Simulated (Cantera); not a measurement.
Source: NASA polynomial tables (part measured, part estimated), evaluated in Cantera. Values are per mole of reaction as written; species without (g) are pure solids or liquids, kept so even where they would boil at 1 bar. FeO: taken at fixed stoichiometry.

1.333 B + O2(g) → 0.6667 B2O3

```json
[
 {"T (K)": "1298", "ΔH° (kJ)": "-819.8", "ΔS° (J/K)": "-141.4", "ΔG° (kJ)": "-636.4", "log10 K": "25.61"},
 {"T (K)": "1348", "ΔH° (kJ)": "-819.1", "ΔS° (J/K)": "-140.8", "ΔG° (kJ)": "-629.3", "log10 K": "24.39"},
 {"T (K)": "1398", "ΔH° (kJ)": "-818.4", "ΔS° (J/K)": "-140.3", "ΔG° (kJ)": "-622.3", "log10 K": "23.25"},
 {"T (K)": "1448", "ΔH° (kJ)": "[?]", "ΔS° (J/K)": "[?]", "ΔG° (kJ)": "[?]", "log10 K": "[?]"},
 {"T (K)": "1498", "ΔH° (kJ)": "-817.0", "ΔS° (J/K)": "-139.3", "ΔG° (kJ)": "-608.3", "log10 K": "21.21"},
 {"T (K)": "1548", "ΔH° (kJ)": "-816.4", "ΔS° (J/K)": "-138.9", "ΔG° (kJ)": "-601.3", "log10 K": "20.29"},
 {"T (K)": "1598", "ΔH° (kJ)": "-815.7", "ΔS° (J/K)": "-138.5", "ΔG° (kJ)": "-594.4", "log10 K": "19.43"},
 {"T (K)": "1648", "ΔH° (kJ)": "[?]", "ΔS° (J/K)": "[?]", "ΔG° (kJ)": "[?]", "log10 K": "[?]"},
 {"T (K)": "1698", "ΔH° (kJ)": "-814.5", "ΔS° (J/K)": "-137.8", "ΔG° (kJ)": "-580.6", "log10 K": "17.86"}
]
```

Q: What belongs in the gaps?

A: 
- 1448, ΔH° (kJ): -817.7
- 1448, ΔS° (J/K): -139.8
- 1448, ΔG° (kJ): -615.3
- 1448, log10 K: 22.19
- 1648, ΔH° (kJ): -815.1
- 1648, ΔS° (J/K): -138.1
- 1648, ΔG° (kJ): -587.5
- 1648, log10 K: 18.62
